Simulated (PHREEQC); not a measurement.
PHREEQC input (ion-association model, wateq4f.dat):

```
SOLUTION 1
  temp 25
  units mol/kgw
  pH 7 charge
  N(5) 0.114
  Cu(2) 0.057
  B 0.001
  F 0.004
  Cl 6.5e-05
  Na 6.5e-05
END
```

Output:

```
Initial solution 1.

-----------------------------Solution composition------------------------------

	Elements           Molality       Moles

	B                 1.000e-03   1.000e-03
	Cl                6.500e-05   6.500e-05
	Cu(2)             5.700e-02   5.700e-02
	F                 4.000e-03   4.000e-03
	N(5)              1.140e-01   1.140e-01
	Na                6.500e-05   6.500e-05

----------------------------Description of solution----------------------------

                                       pH  =   2.859      Charge balance
                                       pe  =   4.000
                        Activity of water  =   0.997
                 Ionic strength (mol/kgw)  =   1.721e-01
                       Mass of water (kg)  =   1.000e+00
                 Total alkalinity (eq/kg)  =  -4.000e-03
                       Temperature (°C)  =  25.00
                  Electrical balance (eq)  =  -2.765e-12
 Percent error, 100*(Cat-|An|)/(Cat+|An|)  =  -0.00
                               Iterations  =  11
                                  Total H  = 1.110180e+02
                                  Total O  = 5.585050e+01

----------------------------Distribution of species----------------------------

                                               Log       Log       Log    mole V
   Species          Molality    Activity  Molality  Activity     Gamma  cm³/mol

   H+              1.723e-03   1.384e-03    -2.764    -2.859    -0.095      0.00
   OH-             1.003e-11   7.210e-12   -10.999   -11.142    -0.143     (0)
   H2O             5.551e+01   9.970e-01     1.744    -0.001     0.000     18.07
B             1.000e-03
   H3BO3           7.206e-04   7.498e-04    -3.142    -3.125     0.017     (0)
   BF4-            1.961e-04   1.363e-04    -3.708    -3.865    -0.158     (0)
   BF3OH-          4.486e-05   3.119e-05    -4.348    -4.506    -0.158     (0)
   BF2(OH)2-       3.813e-05   2.651e-05    -4.419    -4.577    -0.158     (0)
   BF(OH)3-        3.317e-07   2.306e-07    -6.479    -6.637    -0.158     (0)
   H2BO3-          4.482e-10   3.117e-10    -9.349    -9.506    -0.158     (0)
Cl            6.500e-05
   Cl-             6.180e-05   4.470e-05    -4.209    -4.350    -0.141     (0)
   CuCl+           3.197e-06   2.333e-06    -5.495    -5.632    -0.137     (0)
   CuCl2           5.382e-11   5.600e-11   -10.269   -10.252     0.017     (0)
   CuCl3-          1.217e-17   8.882e-18   -16.915   -17.051    -0.137     (0)
   CuCl4-2         6.342e-24   1.990e-24   -23.198   -23.701    -0.503     (0)
Cu(2)         5.700e-02
   Cu+2            5.663e-02   1.939e-02    -1.247    -1.713    -0.466     (0)
   CuF+            3.620e-04   2.726e-04    -3.441    -3.564    -0.123     (0)
   CuCl+           3.197e-06   2.333e-06    -5.495    -5.632    -0.137     (0)
   CuOH+           1.914e-07   1.396e-07    -6.718    -6.855    -0.137     (0)
   Cu2(OH)2+2      2.653e-08   8.530e-09    -7.576    -8.069    -0.493     (0)
   Cu(OH)2         2.019e-10   2.101e-10    -9.695    -9.678     0.017     (0)
   CuCl2           5.382e-11   5.600e-11   -10.269   -10.252     0.017     (0)
   CuCl3-          1.217e-17   8.882e-18   -16.915   -17.051    -0.137     (0)
   Cu(OH)3-        1.211e-20   9.118e-21   -19.917   -20.040    -0.123     (0)
   CuCl4-2         6.342e-24   1.990e-24   -23.198   -23.701    -0.503     (0)
   Cu(OH)4-2       4.076e-30   1.310e-30   -29.390   -29.883    -0.493     (0)
F             4.000e-03
   HF              1.542e-03   1.604e-03    -2.812    -2.795     0.017     (0)
   F-              1.075e-03   7.727e-04    -2.969    -3.112    -0.143     (0)
   CuF+            3.620e-04   2.726e-04    -3.441    -3.564    -0.123     (0)
   BF4-            1.961e-04   1.363e-04    -3.708    -3.865    -0.158     (0)
   BF3OH-          4.486e-05   3.119e-05    -4.348    -4.506    -0.158     (0)
   BF2(OH)2-       3.813e-05   2.651e-05    -4.419    -4.577    -0.158     (0)
   HF2-            6.614e-06   4.756e-06    -5.180    -5.323    -0.143     (0)
   H2F2            6.446e-06   6.706e-06    -5.191    -5.174     0.017     (0)
   BF(OH)3-        3.317e-07   2.306e-07    -6.479    -6.637    -0.158     (0)
   NaF             2.087e-08   2.172e-08    -7.680    -7.663     0.017     (0)
H(0)          2.608e-17
   H2              1.304e-17   1.357e-17   -16.885   -16.868     0.017     (0)
N(5)          1.140e-01
   NO3-            1.140e-01   8.067e-02    -0.943    -1.093    -0.150     (0)
Na            6.500e-05
   Na+             6.498e-05   4.884e-05    -4.187    -4.311    -0.124     (0)
   NaF             2.087e-08   2.172e-08    -7.680    -7.663     0.017     (0)
O(0)          0.000e+00
   O2              0.000e+00   0.000e+00   -58.665   -58.648     0.017     (0)

------------------------------Saturation indices-------------------------------

  Phase               SI** log IAP   log K(298 K,   1 atm)

  Atacamite        -6.54      0.80    7.34  Cu2(OH)3Cl
  Cu(OH)2          -4.64      4.00    8.64  Cu(OH)2
  Cu2(OH)3NO3      -5.19      4.05    9.24  Cu2(OH)3NO3
  CuF2             -7.32     -7.94   -0.62  CuF2
  CuF2:2H2O        -3.39     -7.94   -4.55  CuF2:2H2O
  H2(g)           -13.72    -16.87   -3.15  H2
  H2O(g)           -1.51     -0.00    1.51  H2O
  Halite          -10.24     -8.66    1.58  NaCl
  Melanothallite  -14.14    -10.41    3.73  CuCl2
  O2(g)           -55.76    -58.65   -2.89  O2
  Tenorite         -3.62      4.00    7.62  CuO

**For a gas, SI = log10(fugacity). Fugacity = pressure * phi / 1 atm.
  For ideal gases, phi = 1.
```

Precipitation was switched off in this run. Real BF4- forms and hydrolyses slowly; the run takes it at equilibrium. Rows of some solids may be left out of the saturation table. The pe isn't typed and stays at its default of 4, so the indices of metals, sulfur and redox gases mean little.
